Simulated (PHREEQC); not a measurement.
Reverse-osmosis permeate

Synthetic water in mg/L, 25 °C, pH 6.02, pe 8.9:

```json
[
 {"constituent": "Na", "mg/L": "3.03"},
 {"constituent": "K", "mg/L": "0.0719"},
 {"constituent": "Ca", "mg/L": "3.58"},
 {"constituent": "Mg", "mg/L": "2.08"},
 {"constituent": "Cl", "mg/L": "6.77"},
 {"constituent": "S(6) as SO4", "mg/L": "0.946"},
 {"constituent": "Alkalinity as HCO3", "mg/L": "17.3"},
 {"constituent": "Zn", "mg/L": "0.532"},
 {"constituent": "Cd", "mg/L": "0.0528"},
 {"constituent": "Ba", "mg/L": "0.51"},
 {"constituent": "Si as SiO2", "mg/L": "0.417"}
]
```

Valence states are taken as typed.

The numbers come from PHREEQC with the ion-association model, phreeqc.dat.

Q: Give the saturation index SI = log(IAP/K) of Chalcedony (SiO2), Barite (BaSO4), before anything precipitates. Which could form?

A: Chalcedony -1.61; Barite -0.71. All of them are undersaturated. (pH 6.02.)
